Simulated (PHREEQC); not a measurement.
PHREEQC input (ion-association model, wateq4f.dat):

```
SOLUTION_MASTER_SPECIES
  Tma  Tma+  0  Tma  74.145  # tetramethylammonium, taken as a free cation
SOLUTION_SPECIES
  Tma+ = Tma+
    -log_k 0
    -gamma 4.0 0
SOLUTION 1
  temp 20
  units mmol/kgw
  pH 7 charge
  F 32
  Tma 15
  Cl 0.16
END
```

Output:

```
Initial solution 1.

-----------------------------Solution composition------------------------------

	Elements           Molality       Moles

	Cl                1.600e-04   1.600e-04
	F                 3.200e-02   3.200e-02
	Tma               1.500e-02   1.500e-02

----------------------------Description of solution----------------------------

                                       pH  =   3.101      Charge balance
                                       pe  =   4.000
                        Activity of water  =   0.999
                 Ionic strength (mol/kgw)  =   1.588e-02
                       Mass of water (kg)  =   1.000e+00
                 Total alkalinity (eq/kg)  =  -1.716e-02
                       Temperature (°C)  =  20.00
                  Electrical balance (eq)  =  -1.321e-12
 Percent error, 100*(Cat-|An|)/(Cat+|An|)  =  -0.00
                               Iterations  =   7
                                  Total H  = 1.110296e+02
                                  Total O  = 5.550622e+01

----------------------------Distribution of species----------------------------

                                               Log       Log       Log    mole V
   Species          Molality    Activity  Molality  Activity     Gamma  cm³/mol

   H+              8.817e-04   7.922e-04    -3.055    -3.101    -0.046      0.00
   OH-             9.735e-12   8.563e-12   -11.012   -11.067    -0.056     (0)
   H2O             5.551e+01   9.992e-01     1.744    -0.000     0.000     18.05
Cl            1.600e-04
   Cl-             1.600e-04   1.408e-04    -3.796    -3.851    -0.055     (0)
F             3.200e-02
   F-              1.494e-02   1.314e-02    -1.826    -1.881    -0.056     (0)
   HF              1.423e-02   1.428e-02    -1.847    -1.845     0.002     (0)
   HF2-            7.848e-04   6.904e-04    -3.105    -3.161    -0.056     (0)
   H2F2            6.327e-04   6.350e-04    -3.199    -3.197     0.002     (0)
H(0)          9.313e-18
   H2              4.657e-18   4.674e-18   -17.332   -17.330     0.002     (0)
O(0)          0.000e+00
   O2              0.000e+00   0.000e+00   -59.363   -59.361     0.002     (0)
Tma           1.500e-02
   Tma+            1.500e-02   1.322e-02    -1.824    -1.879    -0.055     (0)

------------------------------Saturation indices-------------------------------

  Phase               SI** log IAP   log K(293 K,   1 atm)

  H2(g)           -14.20    -17.33   -3.13  H2
  H2O(g)           -1.64     -0.00    1.64  H2O
  O2(g)           -56.51    -59.36   -2.85  O2

**For a gas, SI = log10(fugacity). Fugacity = pressure * phi / 1 atm.
  For ideal gases, phi = 1.
```

No solid was allowed to form. (CH3)4N+ isn't in the database: it is added as a free cation with an ion size of 4 Å. Rows of some solids may be left out of the saturation table. The pe isn't typed and stays at its default of 4, so the indices of metals, sulfur and redox gases mean little.
